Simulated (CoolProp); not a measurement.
The fluid at 293.15 K and 8.35 MPa is throttled through a valve to 0.682 MPa with no heat exchange. The same conditions are run with several fluids, on thermodynamics alone (safety and materials aside).

Computed with CoolProp (reference Helmholtz-energy equation of state of each fluid (R125: Lemmon 2005; toluene: Lemmon 2006; isobutane: Bücker 2006; R1123: Akasaka 2020; decamethylcyclopentasiloxane (D5): Thol 2019)).

Rank R125, toluene, isobutane, R1123, decamethylcyclopentasiloxane (D5) by temperature change (K), highest first.

toluene (+3.6), decamethylcyclopentasiloxane (D5) (+3.2), isobutane (+2.3), R125 (-19.5), R1123 (-34.9)

```csv
fluid,final phase,final density (kg/m³)
R125,"two-phase, vapour fraction 0.184",204
toluene,liquid,864
isobutane,liquid,555
R1123,"two-phase, vapour fraction 0.269",105
decamethylcyclopentasiloxane (D5),liquid,956
```
